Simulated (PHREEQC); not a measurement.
Predominance of Mn at 25 °C: total Mn 2e-05 mol/kgw, F 0.00034, S(6) 0.032, in an inert sodium salt; pH is set by adding NaOH or an inert acid, and the ionic strength runs from 0.098 to 0.26 mol/kgw over the map. No CO2 enters from the air. The second axis is pe, inside the stability field of water, with full redox equilibrium. Only these solids could form: Pyrochroite, MnS(Green), Pyrolusite, Manganite, Hausmannite, Bixbyite.  Each point names the form that holds most of the Mn.

The numbers come from PHREEQC with the ion-association model, wateq4f.dat.

Problem. At pe = -1, how does the predominant form change with pH (grid from 2 to 13, step 1)?

Solution. Mn+2 at pH 2 to 9; Hausmannite (solid) at pH 10 to 13.

Problem. At pe = 12, how does the predominant form change with pH (grid from 1 to 8, step 1)?

Solution. Mn+2 at pH 1 to 5; Pyrolusite (solid) at pH 6 to 8.

Phases and species missing from the database can't appear, and slow reactions may keep a real system off this map.
